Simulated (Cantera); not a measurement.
What does this Cantera script print?

```python
import numpy as np
import cantera as ct

gas_names = """
    NO O3
""".split()
cond_names = """
    VO(s) VO(L) VN(s)
""".split()


# ... load() reads the species with a 1 bar reference pressure and builds the phases ...
species = {s.name: s for s in load("nasa_gas.yaml", gas_names) + load("nasa_condensed.yaml", cond_names)}
# Each term lists the table entries of one substance; the one whose range holds T is used.
reactions = {
    '3 NO(g) + 3 VO = 3 VN + 2 O3(g)':
        [(-3, ['NO']), (-3, ['VO(s)', 'VO(L)']), (3, ['VN(s)']), (2, ['O3'])],
}


def pick(names, T):
    return next(species[n] for n in names if species[n].thermo.min_temp <= T <= species[n].thermo.max_temp)


results = []
for label, terms in reactions.items():
    print(label)
    print("     T/K   dH/kJ  dS/(J/K)   dG/kJ   log10 K")
    for T in [498, 573, 648, 723, 798, 873, 948]:
        used = [(nu, pick(names, T)) for nu, names in terms]
        dH = sum(nu * s.thermo.h(T) for nu, s in used) / 1e6
        dS = sum(nu * s.thermo.s(T) for nu, s in used) / 1e3
        dG = dH - T * dS / 1e3
        logK = -dG * 1e6 / (ct.gas_constant * T * np.log(10))
        results.append((label, T, dH, dS, dG, logK, [s.name for _, s in used]))
        print(f"{T:8g} {dH:8.1f} {dS:8.1f} {dG:8.1f} {logK:8.2f}")
```

Output:

```
3 NO(g) + 3 VO = 3 VN + 2 O3(g)
     T/K   dH/kJ  dS/(J/K)   dG/kJ   log10 K
     498    649.3   -171.3    734.6   -77.05
     573    648.4   -172.9    747.5   -68.14
     648    647.8   -174.0    760.5   -61.30
     723    647.2   -174.8    773.6   -55.89
     798    646.6   -175.6    786.7   -51.50
     873    646.0   -176.4    799.9   -47.86
     948    645.2   -177.2    813.2   -44.81
```

Standard-state values (1 bar) from the NASA 1993 polynomials, evaluated with Cantera. VN, VO: taken at fixed stoichiometry. Condensed species are held in their standard states even where they would react or evaporate.
